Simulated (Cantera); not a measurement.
Cantera run, input and output.

```python
import numpy as np
import cantera as ct

gas = ct.Solution("gri30.yaml")


def delay(T, t_max=10):
    gas.TPX = T, 38000, {'C2H4': 1, 'O2': 2.31, 'N2': 8.68}
    reactor = ct.IdealGasReactor(gas, clone=False)
    net = ct.ReactorNet([reactor])
    net.rtol, net.atol = 1e-8, 1e-16
    while net.time < t_max:
        t_old, T_old = net.time, reactor.T
        net.step()
        if reactor.T > T + 400:  # ignition: a rise of 400 K
            return t_old + (T + 400 - T_old) / (reactor.T - T_old) * (net.time - t_old)
    return np.nan


taus = []
for T in [1050, 1150, 1250, 1350, 1450, 1550]:
    taus.append(delay(T))
    print(f"T0 = {T:6g} K   tau = {taus[-1]:.4e} s")
```

It prints:

```
T0 =   1050 K   tau = 2.8094e-02 s
T0 =   1150 K   tau = 1.3145e-03 s
T0 =   1250 K   tau = 3.0036e-04 s
T0 =   1350 K   tau = 1.4386e-04 s
T0 =   1450 K   tau = 8.5914e-05 s
T0 =   1550 K   tau = 5.7239e-05 s
```

Computed with Cantera and GRI-Mech 3.0 (53 species, 325 reactions). GRI-Mech 3.0 was tuned for natural gas; its chemistry of ethylene as a main component is partial and can be far from experiment.
